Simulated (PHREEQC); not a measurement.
Dissolve 5.4 mmol/kgw NaH2PO4, 19 mmol/kgw NaOH and 0.15 mmol/kgw NiSO4 at 25 °C. Closed to the air; pH follows from the charge balance.

The numbers come from PHREEQC with the ion-association model, wateq4f.dat.

Each row changes one thing in this solution. Precipitation was switched off in this run.

| case | pH | ionic strength (mol/kgw) | HPO4-2 (mol/kgw) | PO4-3 (mol/kgw) | SO4-2 (mol/kgw) | NaHPO4- (mol/kgw) |
|---|---|---|---|---|---|---|
| as made | 11.95 | 0.0349 | 0.00277 | 0.00256 | 0.000141 | 6.68e-5 |
| temperature from 25 to 70 °C | 10.83 | 0.0312 | 0.00456 | 0.000728 | 0.000139 | 0.000107 |
| 0.002 mol/kgw NaAsO2 added | 11.94 | 0.0369 | 0.00275 | 0.00258 | 0.000141 | 7.08e-5 |
| NaOH from 0.019 to 0.0038 mol/kgw | 7.43 | 0.0135 | 0.00376 | 8.04e-8 | 0.000144 | 4.23e-5 |
| temperature from 25 to 60 °C | 11.04 | 0.0316 | 0.00434 | 0.000953 | 0.000140 | 0.000103 |
| NaOH replaced by NaF at the same molality | 5.36 | 0.0249 | 0.000117 | 2.51e-11 | 0.000140 | 3.04e-6 |
| NiSO4 from 0.00015 to 0.000225 mol/kgw | 11.94 | 0.0349 | 0.00280 | 0.00254 | 0.000212 | 6.74e-5 |
| NaH2PO4 from 0.0054 to 0.054 mol/kgw | 6.61 | 0.0906 | 0.0180 | 1.08e-7 | 0.000131 | 0.000975 |

Some of these states are supersaturated (in Ni(OH)2, Ni3(PO4)2, for instance). H3PO4, which wateq4f.dat lacks, is added to it with the constant of phreeqc.dat. In wateq4f.dat the enthalpy of Ni(OH)2 has the wrong sign, so its saturation index can't be trusted away from 25 °C. At this temperature some constants are extrapolated from 25 °C, and those without enthalpy data are left unchanged. The database has no phosphate complexes of Ni.
